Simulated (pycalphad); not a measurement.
CALPHAD calculation (pycalphad, COST 507 light-alloy database (1999)), 1 atm. The database dates from 1999; later assessments differ in places, in temperatures and in the compounds included. Amounts are mole fractions of atoms.

Q: Give the equilibrium state of Al-11.61N (wt.%) at 575 K.

A: FCC_A1, fraction 0.596, with <0.01 N wt.%; ALN, fraction 0.404, with 34.2 N wt.%.

Q: Give the equilibrium state of Al-11.61N (wt.%) at 2225 K.

A: LIQUID, fraction 0.598, with 0.07 N wt.%; ALN, fraction 0.402, with 34.2 N wt.%.

Database names, with the compositions (at.%) that they take in these runs: ALN: Al 50 N 50. FCC_A1 is fcc.
